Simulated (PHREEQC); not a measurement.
Part of a PHREEQC output (ion-association model with the Davies equation for every ion, phreeqc.dat) (species under 1e-09 mol/kgw left out):

```
Initial solution 1.

-----------------------------Solution composition------------------------------

	Elements           Molality       Moles

	Br                1.700e+00   1.700e+00
	Cl                7.600e-02   7.600e-02
	K                 7.200e-01   7.200e-01
	Li                1.776e+00   1.776e+00
	S(6)              3.600e-01   3.600e-01

----------------------------Description of solution----------------------------

                                       pH  =   6.865      Charge balance
                                       pe  =   4.000
    Specific Conductance (µS/cm,  70°C)  = 261947
                        Density (g/cm³)  =   1.12243
                               Volume (L)  =   1.08122
                        Activity of water  =   0.927
                 Ionic strength (mol/kgw)  =   2.171e+00
                       Mass of water (kg)  =   1.000e+00
                 Total alkalinity (eq/kg)  =  -6.287e-17
                       Temperature (°C)  =  70.00
                  Electrical balance (eq)  =   6.314e-16
 Percent error, 100*(Cat-|An|)/(Cat+|An|)  =   0.00
                               Iterations  =   8
                                  Total H  = 1.110124e+02
                                  Total O  = 5.694622e+01

----------------------------Distribution of species----------------------------

                                               Log       Log       Log    mole V
   Species          Molality    Activity  Molality  Activity     Gamma  cm³/mol

   OH-             1.023e-06   1.099e-06    -5.990    -5.959     0.031      0.22
   H+              1.269e-07   1.363e-07    -6.896    -6.865     0.031      0.00
   H2O             5.551e+01   9.271e-01     1.744    -0.033     0.000     18.43
Br            1.700e+00
   Br-             1.700e+00   1.826e+00     0.230     0.262     0.031     26.56
Cl            7.600e-02
   Cl-             7.600e-02   8.164e-02    -1.119    -1.088     0.031     19.52
K             7.200e-01
   K+              5.428e-01   5.830e-01    -0.265    -0.234     0.031     11.13
   KSO4-           1.772e-01   1.903e-01    -0.752    -0.720     0.031     36.20
Li            1.776e+00
   Li+             1.611e+00   1.730e+00     0.207     0.238     0.031     -0.65
   LiSO4-          1.652e-01   1.774e-01    -0.782    -0.751     0.031     (0)
S(6)          3.600e-01
   KSO4-           1.772e-01   1.903e-01    -0.752    -0.720     0.031     36.20
   LiSO4-          1.652e-01   1.774e-01    -0.782    -0.751     0.031     (0)
   SO4-2           1.764e-02   2.349e-02    -1.753    -1.629     0.124     24.01
   HSO4-           8.960e-07   9.624e-07    -6.048    -6.017     0.031     43.11

------------------------------Saturation indices-------------------------------

  Phase               SI** log IAP   log K(343 K,   1 atm)

  H2(g)           -21.91    -25.05   -3.14  H2
  H2O(g)           -0.55     -0.03    0.51  H2O
  O2(g)           -26.64    -29.73   -3.09  O2
  Sylvite          -2.42     -1.32    1.10  KCl

**For a gas, SI = log10(fugacity). Fugacity = pressure * phi / 1 atm.
  For ideal gases, phi = 1.
```

Task: What share of the Li does its main species hold, and what mean charge does dissolved Li carry?

Result: Li+ holds 91 % of the Li; over all its species the charge per Li is 0.81.

Precipitation was switched off in this run. Ionic strength above about 0.7 mol/kgw puts this run outside the model's range. Away from 25 °C the constants follow the database's enthalpies or fits; those with neither stay at their 25 °C values. Rows of some solids may be left out of the saturation table. The pe isn't typed and stays at its default of 4, so the indices of metals, sulfur and redox gases mean little. The printed conductance leaves out ions that have no diffusion coefficient in the database. Solids whose constants lack an enthalpy keep their 25 °C log K in the table.
